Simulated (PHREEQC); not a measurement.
Synthetic water in mg/kgw, 65 °C, pH 2.12, pe 11.7:

| constituent | mg/kgw |
|---|---|
| Na | 1560 |
| K | 2.99 |
| Ca | 18.4 |
| Mg | 183 |
| Cl | 993 |
| S(6) as SO4 | 3400 |
| Sr | 11.8 |
| Mn(2) | 94.3 |
| Al | 9.63 |
| Cu(2) | 13.7 |

Cl is adjusted to close the charge balance.
Valence states are taken as typed.

Model: ion-association model, wateq4f.dat, run in PHREEQC.

**Question.** Give the saturation index SI = log(IAP/K) of Gibbsite (Al(OH)3), Boehmite (AlOOH), Gypsum (CaSO4:2H2O), Celestite (SrSO4), before anything precipitates. Which could form?

**Answer.** Gibbsite -4.89; Boehmite -4.90; Gypsum -1.60; Celestite +0.03. Supersaturated: Celestite. (pH 2.12.)

At this temperature some constants are extrapolated from 25 °C, and those without enthalpy data are left unchanged.
